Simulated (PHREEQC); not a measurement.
PHREEQC input (ion-association model, phreeqc.dat):

```
SOLUTION 1
  temp 35
  units mmol/kgw
  pH 7 charge
  F 18
  B 1.84
  Na 0.92
  Cl 8.2
  K 8.2
END
```

Output (species under 1e-08 mol/kgw left out):

```
Initial solution 1.

-----------------------------Solution composition------------------------------

	Elements           Molality       Moles

	B                 1.840e-03   1.840e-03
	Cl                8.200e-03   8.200e-03
	F                 1.800e-02   1.800e-02
	K                 8.200e-03   8.200e-03
	Na                9.200e-04   9.200e-04

----------------------------Description of solution----------------------------

                                       pH  =   2.569      Charge balance
                                       pe  =   4.000
    Specific Conductance (µS/cm,  35°C)  = 2778
                        Density (g/cm³)  =   0.99470
                               Volume (L)  =   1.00635
                        Activity of water  =   0.999
                 Ionic strength (mol/kgw)  =   1.210e-02
                       Mass of water (kg)  =   1.000e+00
                 Total alkalinity (eq/kg)  =  -1.708e-02
                       Temperature (°C)  =  35.00
                  Electrical balance (eq)  =  -2.152e-17
 Percent error, 100*(Cat-|An|)/(Cat+|An|)  =  -0.00
                               Iterations  =  14
                                  Total H  = 1.110245e+02
                                  Total O  = 5.550647e+01

----------------------------Distribution of species----------------------------

                                               Log       Log       Log    mole V
   Species          Molality    Activity  Molality  Activity     Gamma  cm³/mol

   H+              2.981e-03   2.699e-03    -2.526    -2.569    -0.043      0.00
   H2O             5.551e+01   9.994e-01     1.744    -0.000     0.000     18.12
B             1.840e-03
   BF4-            1.693e-03   1.510e-03    -2.771    -2.821    -0.050     (0)
   BF3OH-          8.630e-05   7.700e-05    -4.064    -4.114    -0.050     (0)
   H3BO3           4.179e-05   4.190e-05    -4.379    -4.378     0.001     39.90
   BF2(OH)2-       1.927e-05   1.719e-05    -4.715    -4.765    -0.050     (0)
   BF(OH)3-        3.736e-08   3.333e-08    -7.428    -7.477    -0.050     (0)
Cl            8.200e-03
   Cl-             8.200e-03   7.304e-03    -2.086    -2.136    -0.050     18.34
F             1.800e-02
   HF              8.757e-03   8.781e-03    -2.058    -2.056     0.001     12.90
   F-              2.029e-03   1.805e-03    -2.693    -2.743    -0.051     -1.21
   BF4-            1.693e-03   1.510e-03    -2.771    -2.821    -0.050     (0)
   BF3OH-          8.630e-05   7.700e-05    -4.064    -4.114    -0.050     (0)
   HF2-            7.280e-05   6.495e-05    -4.138    -4.187    -0.050     22.49
   BF2(OH)2-       1.927e-05   1.719e-05    -4.715    -4.765    -0.050     (0)
   NaF             8.511e-07   8.535e-07    -6.070    -6.069     0.001      7.59
   BF(OH)3-        3.736e-08   3.333e-08    -7.428    -7.477    -0.050     (0)
K             8.200e-03
   K+              8.200e-03   7.300e-03    -2.086    -2.137    -0.050      9.36
Na            9.200e-04
   Na+             9.191e-04   8.216e-04    -3.037    -3.085    -0.049     -0.91
   NaF             8.511e-07   8.535e-07    -6.070    -6.069     0.001      7.59

------------------------------Saturation indices-------------------------------

  Phase               SI** log IAP   log K(308 K,   1 atm)

  H2(g)           -13.21    -16.33   -3.12  H2
  H2O(g)           -1.26     -0.00    1.26  H2O
  Halite           -6.80     -5.22    1.58  NaCl
  O2(g)           -53.64    -56.60   -2.96  O2
  Sylvite          -5.22     -4.27    0.95  KCl

**For a gas, SI = log10(fugacity). Fugacity = pressure * phi / 1 atm.
  For ideal gases, phi = 1.
```

No solid was allowed to form. Species that the database lacks are ignored. Real BF4- forms and hydrolyses slowly; the run takes it at equilibrium. Rows of some solids may be left out of the saturation table. The pe isn't typed and stays at its default of 4, so the indices of metals, sulfur and redox gases mean little. The printed conductance leaves out ions that have no diffusion coefficient in the database. Solids whose constants lack an enthalpy keep their 25 °C log K in the table.
